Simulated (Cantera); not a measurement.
A closed system holds: 1 mol acetone, 1.7 mol H2O, 0.63 mol O2, equilibrated at 2075 K and 7500 Pa.

Cantera equilibrium calculation (NASA polynomials, part measured and part estimated; ideal gas, pure solids and liquids). The feed counts by its element totals alone. The numbers say what is thermodynamically allowed, not how fast it happens.

```json
[
 {"species": "H2", "before": "0.497", "after": "0.624"},
 {"species": "CO", "before": "0.372", "after": "0.367"},
 {"species": "H", "before": "0.00686", "after": "0.00769"},
 {"species": "H2O", "before": "0.108", "after": "1.51e-6"},
 {"species": "CO2", "before": "0.0166", "after": "1.83e-7"},
 {"species": "C2H2 (acetylene)", "before": "<1e-9", "after": "0.000775"},
 {"species": "OH", "before": "0.000169", "after": "2.12e-9"},
 {"species": "CH4", "before": "<1e-9", "after": "1.03e-5"},
 {"species": "C(graphite), mol", "before": "0", "after": "0.246"}
]
```
Gas species are given as mole fractions.

Q: Name the change that produced these shifts.
(A) temperature from 2075 K to 1350 K
(B) temperature from 2075 K to 1125 K
(C) acetone replaced by C2H5OH
(D) O2 from 0.63 to 0.021 mol

A: D, O2 from 0.63 to 0.021 mol
